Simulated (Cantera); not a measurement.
Thermodynamics of titanium nitride, carbide and oxide coatings, feed TiCl₄ + NH₃

Input: 1 mol TiCl₄, 4.9 mol NH₃, held at 1150 K and 510 Pa.

These are equilibrium values from Cantera (NASA tables, ideal gas, pure condensed phases), not measurements of a reactor. Candidate condensed phases: NH₄Cl, Ti, TiCl₂, TiCl₃, TiCl₄, TiN; 17 gas species. TiN: taken at fixed stoichiometry. The numbers say what is thermodynamically allowed, not how fast it happens.

```yaml
x(H₂): 0.482
x(HCl): 0.339
x(N₂): 0.175
x(TiCl₄): 0.00301
x(TiCl₃): 0.00129
n(TiN(s)): 0.951 mol
gas_amount: 11.28 mol
log10 activity of TiCl₄(l) (absent): -6.86
log10 activity of Ti(α) (absent): -8.88
```
